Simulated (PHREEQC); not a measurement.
0.18 mol of Pyrite (FeS2) reacts with 1 kg of water holding 25 mmol/kgw CaCl2 at 25 °C by the database's rate law, with log area 1.7 (m² per mol), exponents 0.67, 0.5 (O2) and -0.11 (H+). O2 is buffered at 0.21 atm. No CO2 enters from the air. No other solid was allowed to form.

Equilibrium calculation in PHREEQC: ion-association model, phreeqc.dat.

```tsv
time (s)	pH	dissolved Fe (mol/kgw)	dissolved S (mol/kgw)
200	5.66	8.55e-7	1.71e-6
317	5.49	1.30e-6	2.59e-6
502	5.31	1.97e-6	3.93e-6
796	5.13	2.98e-6	5.97e-6
1260	4.95	4.52e-6	9.04e-6
2000	4.78	6.86e-6	1.37e-5
3170	4.60	1.04e-5	2.08e-5
5020	4.43	1.58e-5	3.16e-5
7960	4.26	2.40e-5	4.79e-5
12600	4.09	3.63e-5	7.27e-5
20000	3.93	5.52e-5	0.000110
31700	3.77	8.39e-5	0.000168
50200	3.61	0.000128	0.000255
79600	3.46	0.000194	0.000388
126000	3.31	0.000295	0.000590
200000	3.16	0.000450	0.000901
```

Along this series the solution becomes supersaturated in solids that the run did not let form, among them Goethite.
